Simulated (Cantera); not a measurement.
Mixture: C2H4 : O2 : N2 = 1 : 2.5 : 9.4 (molar parts), equivalence ratio 1.2, at 14.8 atm, adiabatic and at constant pressure. Ignition delay is the time to a rise of 400 K.

Detailed kinetics in Cantera: GRI-Mech 3.0 (53 species, 325 reactions). GRI-Mech 3.0 was tuned for natural gas; its chemistry of ethylene as a main component is partial and can be far from experiment. The pressure lies above the range GRI-Mech 3.0 was tuned for (to about 10 atm).

### Question
What does this change do: C2H4 1 to 1.3 parts?

### Answer
```tsv
quantity	before	after
delay at 1273 K	0.191 ms	0.183 ms
delay at 1323 K	67.9 µs	64.4 µs
delay at 1373 K	26.5 µs	25.1 µs
delay at 1423 K	11.5 µs	11.0 µs
delay at 1473 K	6.04 µs	5.73 µs
delay at 1523 K	3.76 µs	3.54 µs
apparent activation energy between 1423 and 1523 K	200 kJ/mol	200 kJ/mol
```
